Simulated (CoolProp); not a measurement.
50 sccm (0 °C, 1 atm) of nitrogen bubbles through liquid n-dodecane at 372.9 K and leaves saturated at a total pressure of 0.0448 MPa (ideal gas phase). Each further row changes one setting.

Values from CoolProp's reference Helmholtz-energy equation of state, Lemmon 2004. It is a short technical equation, of lower accuracy than the large ones.

```csv
case,vapour pressure (kPa),mole fraction of vapour,delivery (mg/min),delivery (sccm),change of delivery for a bath 1 K warmer (%)
as stated,2.00,0.0447,?,?,5.1
bath temperature 377.9 K,2.53,?,22.7,?,5.0
total pressure 0.0896 MPa,2.00,0.0224,?,?,5.0
```

**Question.** Complete the blanks.

**Answer.** 
- as stated, delivery (mg/min): 17.8
- as stated, delivery (sccm): 2.34
- bath temperature 377.9 K, mole fraction of vapour: 0.0565
- bath temperature 377.9 K, delivery (sccm): 2.99
- total pressure 0.0896 MPa, delivery (mg/min): 8.69
- total pressure 0.0896 MPa, delivery (sccm): 1.14
